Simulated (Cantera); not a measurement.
Charge: 1 mol CCl₄, 0.68 mol HCl, held at 1225 K and 1400 Pa.

Equilibrium computed with Cantera from the NASA thermochemical tables; the gas is ideal and each condensed phase is pure. Candidate condensed phases: C, C₆H₆, C₇H₈, C₈H₁₈; 91 gas species. Kinetics and transport are ignored.

Base state: Cl₂ 0.708, HCl 0.248, Cl 0.0434 (mole fractions); condensed: C(graphite).

Question: What changes in the equilibrium state with this change: temperature from 1225 K to 2100 K?

Answer: 
```csv
species,before,after
Cl,0.0434,0.845
HCl,0.248,0.146
Cl₂,0.708,0.00885
H,<1e-9,8.85e-5
H₂,<1e-9,1.13e-5
C₂Cl₂,1.40e-7,1.06e-5
"C(graphite), mol",1.000,1.000
```
